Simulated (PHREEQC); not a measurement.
Dissolve 0.22 mol/kgw MgCl2, 0.0035 mol/kgw Na2CO3 and 0.0083 mol/kgw NaCl at 20 °C. Closed to the air; pH follows from the charge balance.

Model: Pitzer model, pitzer.dat, run in PHREEQC.

Each row changes one thing in this solution. Precipitation was switched off in this run.

```csv
case,pH,MgCO3 (mol/kgw),CO3-2 (mol/kgw),HCO3- (mol/kgw),MgOH+ (mol/kgw),CO2 (mol/kgw),SI of Brucite (Mg(OH)2),SI of Magnesite (MgCO3)
as made,9.69,0.00207,0.00104,0.000390,0.000308,9.48e-8,+0.77,+2.23
MgCl2 from 0.22 to 0.044 mol/kgw,___,0.00220,0.000881,0.000414,0.000259,4.61e-8,+1.14,+2.26
NaCl left out,9.69,0.00208,0.00103,0.000391,0.000308,9.52e-8,+0.77,+2.24
diluted 2-fold with water,9.75,0.00105,0.000423,0.000278,0.000204,6.90e-8,+0.63,+1.94
MgCl2 replaced by MgSO4 at the same molality,9.79,0.00178,0.00123,0.000486,0.000383,8.48e-8,___,+2.17
NaCl from 0.0083 to 0.00415 mol/kgw,9.69,0.00207,0.00103,0.000391,0.000308,9.50e-8,+0.77,+2.24
MgCl2 from 0.22 to 0.33 mol/kgw,___,0.00196,0.00116,0.000380,0.000311,1.20e-7,+0.63,+2.21
```

Problem. Fill in the missing entries.

Solution. 
- MgCl2 from 0.22 to 0.044 mol/kgw, pH: 10.17
- MgCl2 replaced by MgSO4 at the same molality, SI of Brucite (Mg(OH)2): +0.74
- MgCl2 from 0.22 to 0.33 mol/kgw, pH: 9.52

Species that the database lacks are ignored. Some of these states are supersaturated (in Brucite, Magnesite (slow to form), for instance).
